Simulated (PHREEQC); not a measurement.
**Reverse-osmosis permeate: an equilibrium model**

Model water analysis in mg/L, 45 °C, pH 5.81, pe 10.7: Na 0.821; K 16; Ca 6.26; Mg 0.708; Cl 5.1; S(6) as SO4 3.72; Alkalinity as HCO3 37.4; Cu(2) 0.0172; Ba 2.75; Sr 0.0496; N(5) as NO3 0.393; O(0) (dissolved oxygen) 0.0167.

Valence states are taken as typed.

All values are PHREEQC results (ion-association model, phreeqc.dat), not measurements.

```json
{
 "ionic_strength": "0.00109 mol/kgw",
 "specific_conductance": "145 µS/cm",
 "charge_balance_error": "1.0 %"
}
```

```tsv
species	molality	activity	log γ
CO2	0.00178	0.00178	0.000
HCO3-	0.000613	0.000590	-0.016
K+	0.000409	0.000394	-0.017
Ca+2	0.000154	0.000132	-0.066
Cl-	0.000144	0.000138	-0.017
SO4-2	3.72e-5	3.19e-5	-0.066
Na+	3.57e-5	3.44e-5	-0.017
Mg+2	2.86e-5	2.46e-5	-0.066
Ba+2	1.96e-5	1.68e-5	-0.067
NO3-	6.34e-6	6.10e-6	-0.017
H+	1.61e-6	1.55e-6	-0.016
```

Precipitation was switched off in this run. Saturation is exceeded, for instance for Barite; the values hold only as long as no solid forms. Complexes and solids missing from the database can't appear. Constants without temperature data keep their 25 °C values here.
